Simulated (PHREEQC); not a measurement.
0.023 g of hydrous ferric oxide (600 m²/g; 0.2 weak and 0.005 strong sites per Fe, Dzombak-Morel constants, diffuse double layer) in 1 kg of water with 0.1 mol/kgw of an inert sodium salt and 0.0078 mmol/kgw CdCl2, at 25 °C; the pH is set by adding NaOH or the inert anion's acid. Oxygen alone is held at its pressure in air (log pO2 = -0.68). The system is closed to CO2. Precipitation was switched off in this run.

All values are PHREEQC results (ion-association model, wateq4f.dat), not measurements.

| pH | Cd sorbed (%) | surface charge σ (C/m²) | surface potential ψ (mV) |
|---|---|---|---|
| 3 | 0.0 | 0.363 | 153 |
| 3.38 | 0.0 | ? | 152 |
| 3.75 | 0.0 | 0.338 | 149 |
| 4.12 | 0.0 | 0.311 | ? |
| 4.5 | 0.0 | 0.272 | 138 |
| 4.88 | 0.0 | 0.229 | ? |
| 5.25 | 0.1 | 0.186 | 119 |
| 5.62 | 0.5 | 0.147 | 107 |
| 6 | ? | 0.112 | 94 |
| 6.38 | 6.5 | 0.083 | 79 |
| 6.75 | 12.5 | 0.060 | 65 |
| 7.12 | 18.0 | 0.041 | 49 |
| 7.5 | ? | 0.025 | 33 |
| 7.88 | 49.2 | 0.013 | 18 |
| 8.25 | 75.4 | 0.003 | 4 |
| 8.62 | ? | -0.008 | -11 |
| 9 | 98.0 | -0.021 | -28 |

Problem. Fill in the missing entries.

Solution. 
- 3.38, surface charge σ (C/m²): 0.354
- 4.12, surface potential ψ (mV): 145
- 4.88, surface potential ψ (mV): 129
- 6, Cd sorbed (%): 2.1
- 7.5, Cd sorbed (%): 27.5
- 8.62, Cd sorbed (%): 91.9

The oxide is taken as insoluble; below pH 4 it would dissolve.
